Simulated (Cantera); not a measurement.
Cantera with NASA thermochemical tables; ideal gases at 1 bar, condensed phases pure. Values are per mole of reaction as written; species without (g) are pure solids or liquids, kept so even where they would boil at 1 bar.

Between 500 and 650 K, where is each reaction favourable under standard conditions?
- 4 F(g) + 2 SrO → 2 SrF2 + O2(g)


- 4 F(g) + 2 SrO → 2 SrF2 + O2(g): ΔG° is -1380 kJ at 500 K and -1322 kJ at 650 K; it stays negative (K > 1). ΔH° is -1570 kJ and ΔS° -381 J/K at 650 K.
